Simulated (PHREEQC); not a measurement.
PHREEQC input (ion-association model, phreeqc.dat):

```
SOLUTION 1
  temp 20
  units mmol/kgw
  pH 7 charge
  S(6) 8.7
  K 8.7
END
```

Output (species under 1e-08 mol/kgw left out):

```
Initial solution 1.

-----------------------------Solution composition------------------------------

	Elements           Molality       Moles

	K                 8.700e-03   8.700e-03
	S(6)              8.700e-03   8.700e-03

----------------------------Description of solution----------------------------

                                       pH  =   2.235      Charge balance
                                       pe  =   4.000
    Specific Conductance (µS/cm,  20°C)  = 3190
                        Density (g/cm³)  =   0.99913
                               Volume (L)  =   1.00206
                        Activity of water  =   1.000
                 Ionic strength (mol/kgw)  =   2.142e-02
                       Mass of water (kg)  =   1.000e+00
                 Total alkalinity (eq/kg)  =  -8.700e-03
                       Temperature (°C)  =  20.00
                  Electrical balance (eq)  =   1.527e-15
 Percent error, 100*(Cat-|An|)/(Cat+|An|)  =   0.00
                               Iterations  =  10
                                  Total H  = 1.110211e+02
                                  Total O  = 5.554102e+01

----------------------------Distribution of species----------------------------

                                               Log       Log       Log    mole V
   Species          Molality    Activity  Molality  Activity     Gamma  cm³/mol

   H+              6.556e-03   5.820e-03    -2.183    -2.235    -0.052      0.00
   H2O             5.551e+01   9.996e-01     1.744    -0.000     0.000     18.05
K             8.700e-03
   K+              8.502e-03   7.353e-03    -2.070    -2.134    -0.063      8.93
   KSO4-           1.982e-04   1.731e-04    -3.703    -3.762    -0.059     34.07
S(6)          8.700e-03
   SO4-2           6.358e-03   3.661e-03    -2.197    -2.436    -0.240     14.21
   HSO4-           2.144e-03   1.862e-03    -2.669    -2.730    -0.061     40.01
   KSO4-           1.982e-04   1.731e-04    -3.703    -3.762    -0.059     34.07

------------------------------Saturation indices-------------------------------

  Phase               SI** log IAP   log K(293 K,   1 atm)

  H2(g)           -12.51    -15.60   -3.09  H2
  H2O(g)           -1.63     -0.00    1.63  H2O
  O2(g)           -59.97    -62.83   -2.85  O2

**For a gas, SI = log10(fugacity). Fugacity = pressure * phi / 1 atm.
  For ideal gases, phi = 1.
```

Precipitation was switched off in this run. Rows of some solids may be left out of the saturation table. The pe isn't typed and stays at its default of 4, so the indices of metals, sulfur and redox gases mean little.
